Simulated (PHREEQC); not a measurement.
Part of a PHREEQC output (ion-association model, phreeqc.dat) (species under 1e-09 mol/kgw left out):

```
Initial solution 1.

-----------------------------Solution composition------------------------------

	Elements           Molality       Moles

	Cl                2.203e-02   2.203e-02
	Cu(2)             1.100e-02   1.100e-02
	Na                3.200e-05   3.200e-05

----------------------------Description of solution----------------------------

                                       pH  =   4.211      Charge balance
                                       pe  =   4.000
    Specific Conductance (µS/cm,  75°C)  = 5040
                        Density (g/cm³)  =   0.97619
                               Volume (L)  =   1.02591
                        Activity of water  =   0.999
                 Ionic strength (mol/kgw)  =   2.890e-02
                       Mass of water (kg)  =   1.000e+00
                 Total alkalinity (eq/kg)  =  -4.966e-17
                       Temperature (°C)  =  75.00
                  Electrical balance (eq)  =  -1.454e-15
 Percent error, 100*(Cat-|An|)/(Cat+|An|)  =  -0.00
                               Iterations  =   7
                                  Total H  = 1.110126e+02
                                  Total O  = 5.550629e+01

----------------------------Distribution of species----------------------------

                                               Log       Log       Log    mole V
   Species          Molality    Activity  Molality  Activity     Gamma  cm³/mol

   H+              7.111e-05   6.147e-05    -4.148    -4.211    -0.063      0.00
   OH-             4.012e-09   3.337e-09    -8.397    -8.477    -0.080     -4.19
   H2O             5.551e+01   9.995e-01     1.744    -0.000     0.000     18.48
Cl            2.203e-02
   Cl-             1.997e-02   1.665e-02    -1.700    -1.779    -0.079     17.78
   CuCl+           2.012e-03   1.681e-03    -2.696    -2.774    -0.078     -6.67
   CuCl2           2.372e-05   2.388e-05    -4.625    -4.622     0.003     64.77
   CuCl3-          3.607e-09   3.013e-09    -8.443    -8.521    -0.078     (0)
Cu(2)         1.100e-02
   Cu+2            8.893e-03   4.607e-03    -2.051    -2.337    -0.286    -27.49
   CuCl+           2.012e-03   1.681e-03    -2.696    -2.774    -0.078     -6.67
   Cu2(OH)2+2      3.508e-05   1.724e-05    -4.455    -4.763    -0.309     (0)
   CuCl2           2.372e-05   2.388e-05    -4.625    -4.622     0.003     64.77
   CuOH+           8.967e-07   7.492e-07    -6.047    -6.125    -0.078     (0)
   Cu(OH)2         2.528e-08   2.545e-08    -7.597    -7.594     0.003     (0)
   CuCl3-          3.607e-09   3.013e-09    -8.443    -8.521    -0.078     (0)
Na            3.200e-05
   Na+             3.200e-05   2.690e-05    -4.495    -4.570    -0.075      0.20

------------------------------Saturation indices-------------------------------

  Phase               SI** log IAP   log K(348 K,   1 atm)

  H2(g)           -16.63    -19.76   -3.13  H2
  H2O(g)           -0.42     -0.00    0.42  H2O
  Halite           -7.95     -6.35    1.60  NaCl
  O2(g)           -35.95    -39.05   -3.10  O2

**For a gas, SI = log10(fugacity). Fugacity = pressure * phi / 1 atm.
  For ideal gases, phi = 1.
```

What share of the Cl does its main species hold, and what mean charge does dissolved Cl carry?

Cl- holds 91 % of the Cl; over all its species the charge per Cl is -0.82.

Precipitation was switched off in this run. At this temperature some constants are extrapolated from 25 °C, and those without enthalpy data are left unchanged. Rows of some solids may be left out of the saturation table. The pe isn't typed and stays at its default of 4, so the indices of metals, sulfur and redox gases mean little. The printed conductance leaves out ions that have no diffusion coefficient in the database. Solids whose constants lack an enthalpy keep their 25 °C log K in the table.
